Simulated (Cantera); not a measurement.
Feed: 1 mol Cu, 0.12 mol NH₃, 2.2 mol CO.

Equilibrium computed with Cantera from the NASA thermochemical tables; the gas is ideal and each condensed phase is pure. Candidate condensed phases: C, C₆H₆, C₇H₈, C₈H₁₈, Cu, CuO, Cu(OH)₂, Cu₂O, H₂O; 139 gas species. The numbers say what is thermodynamically allowed, not how fast it happens.

Stable condensed phases, one row left out:

```
T in °C \ P in Pa
              10      82     670    5500   45000  370000 3000000
   1750        A       A       A       B       B       B       B
   1700        A       A       A       B       B       B       C
   1600        A       A       B       B       B       B       C
   1550        A       A       B       B       B       B       C
   1500        A       A       B       B       B       B       C
   1450        A       B       B       B       B       C       C
   1400        A       B       B       B       B       C       C
   1350        A       B       B       B       B       C       C
```

A: gas only; B: Cu; C: C + Cu.

### Question
Give the row for 1650 °C.

### Answer
10: gas only; 82: gas only; 670: gas only; 5500: Cu; 45000: Cu; 370000: Cu; 3000000: C + Cu.
